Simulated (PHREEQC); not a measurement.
Part of a PHREEQC output (ion-association model, wateq4f.dat) (species under 1e-09 mol/kgw left out):

```
Initial solution 1.

-----------------------------Solution composition------------------------------

	Elements           Molality       Moles

	Ca                1.500e-02   1.500e-02
	Cl                3.000e-02   3.000e-02
	Na                7.000e-04   7.000e-04
	P                 1.700e-03   1.700e-03
	Se(6)             3.500e-04   3.500e-04

----------------------------Description of solution----------------------------

                                       pH  =   2.894      Charge balance
                                       pe  =   4.000
                        Activity of water  =   0.999
                 Ionic strength (mol/kgw)  =   4.707e-02
                       Mass of water (kg)  =   1.000e+00
                 Total alkalinity (eq/kg)  =  -1.700e-03
                       Temperature (°C)  =  25.00
                  Electrical balance (eq)  =   3.612e-14
 Percent error, 100*(Cat-|An|)/(Cat+|An|)  =   0.00
                               Iterations  =  10
                                  Total H  = 1.110175e+02
                                  Total O  = 5.551442e+01

----------------------------Distribution of species----------------------------

                                               Log       Log       Log    mole V
   Species          Molality    Activity  Molality  Activity     Gamma  cm³/mol

   H+              1.492e-03   1.278e-03    -2.826    -2.894    -0.067      0.00
   H2O             5.551e+01   9.992e-01     1.744    -0.000     0.000     18.07
Ca            1.500e-02
   Ca+2            1.477e-02   7.092e-03    -1.831    -2.149    -0.319     (0)
   CaH2PO4+        2.308e-04   1.920e-04    -3.637    -3.717    -0.080     (0)
   CaHPO4          1.978e-07   2.000e-07    -6.704    -6.699     0.005     (0)
Cl            3.000e-02
   Cl-             3.000e-02   2.451e-02    -1.523    -1.611    -0.088     (0)
Na            7.000e-04
   Na+             7.000e-04   5.788e-04    -3.155    -3.237    -0.083     (0)
P             1.700e-03
   H2PO4-          1.272e-03   1.058e-03    -2.896    -2.975    -0.080     (0)
   CaH2PO4+        2.308e-04   1.920e-04    -3.637    -3.717    -0.080     (0)
   H3PO4           1.969e-04   1.991e-04    -3.706    -3.701     0.005     (0)
   CaHPO4          1.978e-07   2.000e-07    -6.704    -6.699     0.005     (0)
   HPO4-2          1.090e-07   5.142e-08    -6.963    -7.289    -0.326     (0)
Se(6)         3.500e-04
   SeO4-2          3.389e-04   1.567e-04    -3.470    -3.805    -0.335     (0)
   HSeO4-          1.110e-05   9.154e-06    -4.955    -5.038    -0.084     (0)

------------------------------Saturation indices-------------------------------

  Phase               SI** log IAP   log K(298 K,   1 atm)

  H2(g)           -13.79    -16.94   -3.15  H2
  H2O(g)           -1.51     -0.00    1.51  H2O
  Halite           -6.43     -4.85    1.58  NaCl
  Hydroxyapatite  -17.62    -21.04   -3.42  Ca5(PO4)3OH
  O2(g)           -55.61    -58.51   -2.89  O2
  Portlandite     -19.16      3.64   22.80  Ca(OH)2

**For a gas, SI = log10(fugacity). Fugacity = pressure * phi / 1 atm.
  For ideal gases, phi = 1.
```

### Question
What share of the P does its main species hold, and what mean charge does dissolved P carry?

### Answer
H2PO4- holds 75 % of the P; over all its species the charge per P is -0.61.

This is a speciation only: nothing precipitates in the calculation. Complexes and solids missing from the database can't appear. H3PO4, which wateq4f.dat lacks, is added to it with the constant of phreeqc.dat. Rows of some solids may be left out of the saturation table. The pe isn't typed and stays at its default of 4, so the indices of metals, sulfur and redox gases mean little.
